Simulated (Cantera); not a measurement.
Input (Python, Cantera) and output of one run.

```python
import numpy as np
import cantera as ct

gas_names = [...]  # 109 gases of nasa_gas.yaml made of C, Cl, H, Si
cond_names = """
    C(gr) C6H6(L) C7H8(L) C8H18(L),n-octa Si(cr) Si(L) SiC(b)
""".split()


# ... load() reads the species with a 1 bar reference pressure and builds the phases ...
atoms = {
    'CH3SiCl3': {'C': 1, 'H': 3, 'Si': 1, 'CL': 3},
    'HCl': {'H': 1, 'CL': 1},
    'H2': {'H': 2},
}
top_T = {'C(gr)': 4500, 'SiC(b)': 3050}  # K; cautious upper limits of use, not melting points


# ... equilibrate(T, P, feed) seeds the gas with the atoms and calls Mixture.equilibrate('TP', solver="vcs", rtol=1e-11, max_steps=5000) ...
results = []
P = 10000  # Pa
for T in [1625, 1700, 1775, 1850, 1925, 2000, 2075, 2150, 2225, 2300, 2375]:
    for m in [4, 6.5, 11, 17, 28, 44, 72, 120]:
        feed = {'CH3SiCl3': 1, 'HCl': 0.063, 'H2': m}  # mol
        mix = equilibrate(T, P, feed)
        results.append((T, P, feed, dict(zip(mix.species_names, mix.species_moles))))

for T, P, feed, n in results:
    print(f"{T:7g} {feed['H2']:10.4g}  " + (" + ".join(c for c in cond_names if n.get(c, 0) > 1e-12) or "gas only"))
```

It prints:

```
   1625          4  C(gr) + SiC(b)
   1625        6.5  C(gr) + SiC(b)
   1625         11  C(gr) + SiC(b)
   1625         17  C(gr) + SiC(b)
   1625         28  C(gr) + SiC(b)
   1625         44  SiC(b)
   1625         72  SiC(b)
   1625        120  SiC(b)
   1700          4  C(gr) + SiC(b)
   1700        6.5  C(gr) + SiC(b)
   1700         11  C(gr) + SiC(b)
   1700         17  C(gr) + SiC(b)
   1700         28  C(gr) + SiC(b)
   1700         44  C(gr) + SiC(b)
   1700         72  SiC(b)
   1700        120  SiC(b)
   1775          4  C(gr) + SiC(b)
   1775        6.5  C(gr) + SiC(b)
   1775         11  C(gr) + SiC(b)
   1775         17  C(gr) + SiC(b)
   1775         28  C(gr) + SiC(b)
   1775         44  SiC(b)
   1775         72  SiC(b)
   1775        120  SiC(b)
   1850          4  C(gr) + SiC(b)
   1850        6.5  C(gr) + SiC(b)
   1850         11  C(gr) + SiC(b)
   1850         17  C(gr) + SiC(b)
   1850         28  C(gr) + SiC(b)
   1850         44  SiC(b)
   1850         72  SiC(b)
   1850        120  SiC(b)
   1925          4  C(gr) + SiC(b)
   1925        6.5  C(gr) + SiC(b)
   1925         11  C(gr) + SiC(b)
   1925         17  C(gr) + SiC(b)
   1925         28  C(gr) + SiC(b)
   1925         44  SiC(b)
   1925         72  SiC(b)
   1925        120  SiC(b)
   2000          4  C(gr) + SiC(b)
   2000        6.5  C(gr) + SiC(b)
   2000         11  C(gr) + SiC(b)
   2000         17  C(gr) + SiC(b)
   2000         28  SiC(b)
   2000         44  SiC(b)
   2000         72  SiC(b)
   2000        120  SiC(b)
   2075          4  C(gr) + SiC(b)
   2075        6.5  C(gr) + SiC(b)
   2075         11  C(gr) + SiC(b)
   2075         17  C(gr) + SiC(b)
   2075         28  SiC(b)
   2075         44  SiC(b)
   2075         72  SiC(b)
   2075        120  SiC(b)
   2150          4  C(gr) + SiC(b)
   2150        6.5  C(gr) + SiC(b)
   2150         11  C(gr) + SiC(b)
   2150         17  C(gr) + SiC(b)
   2150         28  SiC(b)
   2150         44  SiC(b)
   2150         72  SiC(b)
   2150        120  SiC(b)
   2225          4  C(gr) + SiC(b)
   2225        6.5  C(gr) + SiC(b)
   2225         11  C(gr) + SiC(b)
   2225         17  C(gr) + SiC(b)
   2225         28  SiC(b)
   2225         44  SiC(b)
   2225         72  SiC(b)
   2225        120  SiC(b)
   2300          4  C(gr) + SiC(b)
   2300        6.5  C(gr) + SiC(b)
   2300         11  C(gr) + SiC(b)
   2300         17  C(gr) + SiC(b)
   2300         28  SiC(b)
   2300         44  SiC(b)
   2300         72  SiC(b)
   2300        120  SiC(b)
   2375          4  C(gr) + SiC(b)
   2375        6.5  C(gr) + SiC(b)
   2375         11  C(gr) + SiC(b)
   2375         17  C(gr) + SiC(b)
   2375         28  SiC(b)
   2375         44  SiC(b)
   2375         72  SiC(b)
   2375        120  SiC(b)
```

Cantera equilibrium calculation (NASA polynomials, part measured and part estimated; ideal gas, pure solids and liquids). The feed counts by its element totals alone. The tables' values for SiCl3 are old estimates.
